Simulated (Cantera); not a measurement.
Cantera run:

```python
import numpy as np
import cantera as ct

gas_names = """
    O3 Li
""".split()
cond_names = """
    Li2O(s) Li2O(L)
""".split()


# ... load() reads the species with a 1 bar reference pressure and builds the phases ...
species = {s.name: s for s in load("nasa_gas.yaml", gas_names) + load("nasa_condensed.yaml", cond_names)}
# Each term lists the table entries of one substance; the one whose range holds T is used.
reactions = {
    '3 Li2O = O3(g) + 6 Li(g)':
        [(-3, ['Li2O(s)', 'Li2O(L)']), (1, ['O3']), (6, ['Li'])],
}


def pick(names, T):
    return next(species[n] for n in names if species[n].thermo.min_temp <= T <= species[n].thermo.max_temp)


results = []
for label, terms in reactions.items():
    print(label)
    print("     T/K   dH/kJ  dS/(J/K)   dG/kJ   log10 K")
    for T in [300, 448, 598, 748, 898, 1048, 1198, 1348]:
        used = [(nu, pick(names, T)) for nu, names in terms]
        dH = sum(nu * s.thermo.h(T) for nu, s in used) / 1e6
        dS = sum(nu * s.thermo.s(T) for nu, s in used) / 1e3
        dG = dH - T * dS / 1e3
        logK = -dG * 1e6 / (ct.gas_constant * T * np.log(10))
        results.append((label, T, dH, dS, dG, logK, [s.name for _, s in used]))
        print(f"{T:8g} {dH:8.1f} {dS:8.1f} {dG:8.1f} {logK:8.2f}")
```

Result:

```
3 Li2O = O3(g) + 6 Li(g)
     T/K   dH/kJ  dS/(J/K)   dG/kJ   log10 K
     300   2893.7    957.9   2606.3  -453.79
     448   2891.3    951.7   2464.9  -287.39
     598   2885.4    940.6   2323.0  -202.90
     748   2877.5    928.8   2182.8  -152.42
     898   2867.8    917.0   2044.3  -118.91
    1048   2855.4    905.5   1906.4   -95.02
    1198   2842.2    893.7   1771.5   -77.24
    1348   2827.5    882.3   1638.3   -63.48
```

Cantera with NASA thermochemical tables; ideal gases at 1 bar, condensed phases pure. Condensed species are held in their standard states even where they would react or evaporate.
